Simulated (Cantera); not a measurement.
A closed system holds: 1 mol CF4, 8.6 mol H2, at 2850 K and 13.3 mbar.

Cantera equilibrium calculation (NASA polynomials, part measured and part estimated; ideal gas, pure solids and liquids). Candidate condensed phases: C, C6H6, C7H8, C8H18; 95 gas species. The numbers say what is thermodynamically allowed, not how fast it happens.

Base state: H 0.429, HF 0.291, H2 0.259, C2H2 (acetylene) 0.0102, C3 0.00433, C2H 0.00231, F 0.00224, C 0.000846 (mole fractions); condensed: C(graphite).

**Question.** What changes in the equilibrium state with this change: H2 from 8.6 to 0.098 mol?

**Answer.** 
```tsv
species	before	after
F	0.00224	0.772
CF2	8.77e-7	0.104
CF	0.000186	0.0642
H	0.429	0.000229
H2	0.259	7.41e-8
C2H2 (acetylene)	0.0102	2.91e-9
HF	0.291	0.0536
CF3	<1e-9	0.000346
C4H2	0.000167	<1e-9
CF4	<1e-9	6.70e-5
C2F2	<1e-9	3.74e-5
C(graphite), mol	0.442	0.331
```

**Question.** What changes in the equilibrium state with this change: temperature from 2850 K to 1923.15 K?

**Answer.** 
```csv
species,before,after
H2,0.259,0.617
HF,0.291,0.376
H,0.429,0.00642
C2H2 (acetylene),0.0102,0.000279
C3,0.00433,<1e-9
C,0.000846,<1e-9
"C(graphite), mol",0.442,0.994
```
